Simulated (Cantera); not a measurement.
An adiabatic, constant-volume homogeneous reactor starts with C2H4 : O2 : N2 = 1 : 7.14 : 26.9 (molar parts), equivalence ratio 0.42, at 1523 K and 0.316 atm. Integrator tolerance rtol = 1e-08.

Detailed kinetics in Cantera: GRI-Mech 3.0 (53 species, 325 reactions). GRI-Mech 3.0 was tuned for natural gas; its chemistry of ethylene as a main component is partial and can be far from experiment.

Question: What does this change do: C2H4 1 to 2.7 parts?

Answer: 
| quantity | before | after |
|---|---|---|
| time of steepest temperature rise | 0.117 ms | 83.5 µs |
| temperature at 9.00 s | 2517 K | 2915 K |
| equilibrium temperature | 2517 K | 2915 K |
| x(C2H4) at 9.00 s | <1e-12 (gas-phase equilibrium <1e-12) | <1e-12 (gas-phase equilibrium <1e-12) |
| x(O2) at 9.00 s | 0.107 (gas-phase equilibrium 0.107) | 0.0200 (gas-phase equilibrium 0.0200) |
| x(O) at 9.00 s | 0.00708 (gas-phase equilibrium 0.00708) | 0.0145 (gas-phase equilibrium 0.0145) |
| x(H2O) at 9.00 s | 0.0491 (gas-phase equilibrium 0.0491) | 0.0852 (gas-phase equilibrium 0.0852) |
| x(NO) at 9.00 s | 0.0166 (gas-phase equilibrium 0.0166) | 0.0122 (gas-phase equilibrium 0.0122) |
| x(CH3) at 9.00 s | <1e-12 (gas-phase equilibrium <1e-12) | <1e-12 (gas-phase equilibrium <1e-12) |

Question: What does this change do: pressure from 0.316 atm to 9.87 atm?

Answer: 
```tsv
quantity	before	after
time of steepest temperature rise	0.117 ms	6.45 µs
temperature at 9.00 s	2517 K	2633 K
equilibrium temperature	2517 K	2633 K
x(C2H4) at 9.00 s	<1e-12 (gas-phase equilibrium <1e-12)	<1e-12 (gas-phase equilibrium <1e-12)
x(O2) at 9.00 s	0.107 (gas-phase equilibrium 0.107)	0.107 (gas-phase equilibrium 0.107)
x(O) at 9.00 s	0.00708 (gas-phase equilibrium 0.00708)	0.00213 (gas-phase equilibrium 0.00213)
x(H2O) at 9.00 s	0.0491 (gas-phase equilibrium 0.0491)	0.0530 (gas-phase equilibrium 0.0530)
x(NO) at 9.00 s	0.0166 (gas-phase equilibrium 0.0166)	0.0201 (gas-phase equilibrium 0.0201)
x(CH3) at 9.00 s	<1e-12 (gas-phase equilibrium <1e-12)	<1e-12 (gas-phase equilibrium <1e-12)
```
